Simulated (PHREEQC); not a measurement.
Part of a PHREEQC output (ion-association model, wateq4f.dat) (species under 1e-09 mol/kgw left out):

```
Initial solution 1.

-----------------------------Solution composition------------------------------

	Elements           Molality       Moles

	Cl                6.000e-03   6.000e-03
	F                 3.400e-02   3.400e-02
	Na                4.000e-02   4.000e-02

----------------------------Description of solution----------------------------

                                       pH  =   7.798      Charge balance
                                       pe  =   4.000
                        Activity of water  =   0.999
                 Ionic strength (mol/kgw)  =   3.948e-02
                       Mass of water (kg)  =   1.000e+00
                 Total alkalinity (eq/kg)  =  -3.846e-13
                       Temperature (°C)  =  25.00
                  Electrical balance (eq)  =  -3.363e-11
 Percent error, 100*(Cat-|An|)/(Cat+|An|)  =  -0.00
                               Iterations  =   4
                                  Total H  = 1.110124e+02
                                  Total O  = 5.550622e+01

----------------------------Distribution of species----------------------------

                                               Log       Log       Log    mole V
   Species          Molality    Activity  Molality  Activity     Gamma  cm³/mol

   OH-             7.589e-07   6.276e-07    -6.120    -6.202    -0.082     (0)
   H+              1.845e-08   1.593e-08    -7.734    -7.798    -0.064      0.00
   H2O             5.551e+01   9.986e-01     1.744    -0.001     0.000     18.07
Cl            6.000e-03
   Cl-             6.000e-03   4.969e-03    -2.222    -2.304    -0.082     (0)
F             3.400e-02
   F-              3.348e-02   2.769e-02    -1.475    -1.558    -0.082     (0)
   NaF             5.215e-04   5.263e-04    -3.283    -3.279     0.004     (0)
   HF              6.554e-07   6.614e-07    -6.183    -6.180     0.004     (0)
   HF2-            8.496e-08   7.026e-08    -7.071    -7.153    -0.082     (0)
Na            4.000e-02
   Na+             3.948e-02   3.303e-02    -1.404    -1.481    -0.077     (0)
   NaF             5.215e-04   5.263e-04    -3.283    -3.279     0.004     (0)

------------------------------Saturation indices-------------------------------

  Phase               SI** log IAP   log K(298 K,   1 atm)

  H2(g)           -23.60    -26.75   -3.15  H2
  H2O(g)           -1.51     -0.00    1.51  H2O
  Halite           -5.37     -3.78    1.58  NaCl
  O2(g)           -36.00    -38.89   -2.89  O2

**For a gas, SI = log10(fugacity). Fugacity = pressure * phi / 1 atm.
  For ideal gases, phi = 1.
```

Question: What share of the Na does its main species hold, and what mean charge does dissolved Na carry?

Answer: Na+ holds 99 % of the Na; over all its species the charge per Na is 0.99.

No solid was allowed to form. Rows of some solids may be left out of the saturation table. The pe isn't typed and stays at its default of 4, so the indices of metals, sulfur and redox gases mean little.
